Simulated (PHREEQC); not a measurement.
PHREEQC input (ion-association model, phreeqc.dat):

```
SOLUTION 1
  temp 25
  units mol/kgw
  pH 7 charge
  F 0.26
  C(4) 1 CO2(g) -3.5
END
```

Output:

```
Initial solution 1.

-----------------------------Solution composition------------------------------

	Elements           Molality       Moles

	C(4)              1.071e-05   1.071e-05  Equilibrium with CO2(g)
	F                 2.600e-01   2.600e-01

----------------------------Description of solution----------------------------

                                       pH  =   1.761      Charge balance
                                       pe  =   4.000
    Specific Conductance (µS/cm,  25°C)  = 6703
                        Density (g/cm³)  =   0.99916
                               Volume (L)  =   1.00605
                        Activity of water  =   0.995
                 Ionic strength (mol/kgw)  =   1.945e-02
                       Mass of water (kg)  =   1.000e+00
                 Total alkalinity (eq/kg)  =  -2.600e-01
                       Total CO2 (mol/kg)  =   1.071e-05
                       Temperature (°C)  =  25.00
                  Electrical balance (eq)  =  -1.420e-10
 Percent error, 100*(Cat-|An|)/(Cat+|An|)  =  -0.00
                               Iterations  =  15
                                  Total H  = 1.112724e+02
                                  Total O  = 5.550624e+01

----------------------------Distribution of species----------------------------

                                               Log       Log       Log    mole V
   Species          Molality    Activity  Molality  Activity     Gamma  cm³/mol

   H+              1.945e-02   1.732e-02    -1.711    -1.761    -0.050      0.00
   OH-             6.698e-13   5.816e-13   -12.174   -12.235    -0.061     -3.99
   H2O             5.551e+01   9.954e-01     1.744    -0.002     0.000     18.07
C(4)          1.071e-05
   CO2             1.071e-05   1.076e-05    -4.970    -4.968     0.002     34.43
   HCO3-           3.136e-10   2.750e-10    -9.504    -9.561    -0.057     24.83
   (CO2)2          2.116e-12   2.125e-12   -11.675   -11.673     0.002     68.87
   CO3-2           1.259e-18   7.445e-19   -17.900   -18.128    -0.228     -4.86
F             2.600e-01
   HF              2.314e-01   2.324e-01    -0.636    -0.634     0.002     12.50
   F-              1.030e-02   8.947e-03    -1.987    -2.048    -0.061     -1.21
   HF2-            9.150e-03   7.979e-03    -2.039    -2.098    -0.059     22.16
H(0)          4.230e-15
   H2              2.115e-15   2.124e-15   -14.675   -14.673     0.002     28.61
O(0)          0.000e+00
   O2              0.000e+00   0.000e+00   -63.040   -63.038     0.002     30.40

------------------------------Saturation indices-------------------------------

  Phase               SI** log IAP   log K(298 K,   1 atm)

  CO2(g)           -3.50     -4.97   -1.47  CO2	 Pressure   0.0 atm, phi 1.000
  H2(g)           -11.57    -14.67   -3.10  H2
  H2O(g)           -1.50     -0.00    1.50  H2O
  O2(g)           -60.15    -63.04   -2.89  O2

**For a gas, SI = log10(fugacity). Fugacity = pressure * phi / 1 atm.
  For ideal gases, phi = 1.
```

Precipitation was switched off in this run. Complexes and solids missing from the database can't appear. Rows of some solids may be left out of the saturation table. The pe isn't typed and stays at its default of 4, so the indices of metals, sulfur and redox gases mean little. The printed conductance leaves out ions that have no diffusion coefficient in the database.
